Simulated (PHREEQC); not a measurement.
Part of a PHREEQC output (ion-association model, wateq4f.dat) (species under 1e-09 mol/kgw left out):

```
Initial solution 1.

-----------------------------Solution composition------------------------------

	Elements           Molality       Moles

	As(5)             7.000e-03   7.000e-03
	Cl                1.740e-03   1.740e-03
	N(5)              7.000e-02   7.000e-02
	Na                5.400e-04   5.400e-04
	Pb                3.500e-02   3.500e-02

----------------------------Description of solution----------------------------

                                       pH  =   2.352      Charge balance
                                       pe  =   4.000
                        Activity of water  =   0.998
                 Ionic strength (mol/kgw)  =   9.265e-02
                       Mass of water (kg)  =   1.000e+00
                 Total alkalinity (eq/kg)  =  -8.200e-03
                       Temperature (°C)  =  25.00
                  Electrical balance (eq)  =   1.966e-11
 Percent error, 100*(Cat-|An|)/(Cat+|An|)  =   0.00
                               Iterations  =  11
                                  Total H  = 1.110346e+02
                                  Total O  = 5.574422e+01

----------------------------Distribution of species----------------------------

                                               Log       Log       Log    mole V
   Species          Molality    Activity  Molality  Activity     Gamma  cm³/mol

   H+              5.363e-03   4.443e-03    -2.271    -2.352    -0.082      0.00
   H2O             5.551e+01   9.981e-01     1.744    -0.001     0.000     18.07
As(5)         7.000e-03
   H2AsO4-         4.162e-03   3.270e-03    -2.381    -2.485    -0.105     (0)
   H3AsO4          2.837e-03   2.899e-03    -2.547    -2.538     0.009     (0)
   HAsO4-2         1.337e-07   5.091e-08    -6.874    -7.293    -0.419     (0)
Cl            1.740e-03
   Cl-             1.256e-03   9.670e-04    -2.901    -3.015    -0.114     (0)
   PbCl+           4.828e-04   3.792e-04    -3.316    -3.421    -0.105     (0)
   PbCl2           5.689e-07   5.812e-07    -6.245    -6.236     0.009     (0)
N(5)          7.000e-02
   NO3-            6.136e-02   4.661e-02    -1.212    -1.332    -0.119     (0)
   PbNO3+          8.645e-03   6.791e-03    -2.063    -2.168    -0.105     (0)
Na            5.400e-04
   Na+             5.400e-04   4.251e-04    -3.268    -3.372    -0.104     (0)
Pb            3.500e-02
   Pb+2            2.587e-02   9.851e-03    -1.587    -2.007    -0.419     (0)
   PbNO3+          8.645e-03   6.791e-03    -2.063    -2.168    -0.105     (0)
   PbCl+           4.828e-04   3.792e-04    -3.316    -3.421    -0.105     (0)
   PbCl2           5.689e-07   5.812e-07    -6.245    -6.236     0.009     (0)
   Pb2OH+3         8.356e-08   9.516e-09    -7.078    -8.022    -0.944     (0)
   PbOH+           5.493e-08   4.315e-08    -7.260    -7.365    -0.105     (0)

------------------------------Saturation indices-------------------------------

  Phase               SI** log IAP   log K(298 K,   1 atm)

  As2O5(cr)       -13.30     -5.07    8.23  As2O5
  Cotunnite        -3.27     -8.04   -4.77  PbCl2
  H2(g)           -12.70    -15.85   -3.15  H2
  H2O(g)           -1.51     -0.00    1.51  H2O
  Halite           -7.97     -6.39    1.58  NaCl
  Litharge        -10.02      2.70   12.72  PbO
  Massicot        -10.21      2.70   12.91  PbO
  Minium          -52.89     20.80   73.69  Pb3O4
  O2(g)           -57.78    -60.67   -2.89  O2
  Pb(OH)2          -5.45      2.70    8.15  Pb(OH)2
  Pb2O(OH)2       -20.81      5.39   26.20  PbO:Pb(OH)2
  Pb2O3           -42.94     18.10   61.04  Pb2O3
  Pb3(AsO4)2       -3.80    -39.20  -35.40  Pb3(AsO4)2
  PbMetal         -14.28    -10.01    4.27  Pb
  PbO:0.3H2O      -10.28      2.70   12.98  PbO:0.33H2O
  Plattnerite     -33.90     15.40   49.30  PbO2

**For a gas, SI = log10(fugacity). Fugacity = pressure * phi / 1 atm.
  For ideal gases, phi = 1.
```

### Question
What share of the Pb does its main species hold, and what mean charge does dissolved Pb carry?

### Answer
Pb+2 holds 74 % of the Pb; over all its species the charge per Pb is 1.74.

This is a speciation only: nothing precipitates in the calculation. Species that the database lacks are ignored. The database has no arsenate complexes of Pb. Rows of some solids may be left out of the saturation table. The pe isn't typed and stays at its default of 4, so the indices of metals, sulfur and redox gases mean little.
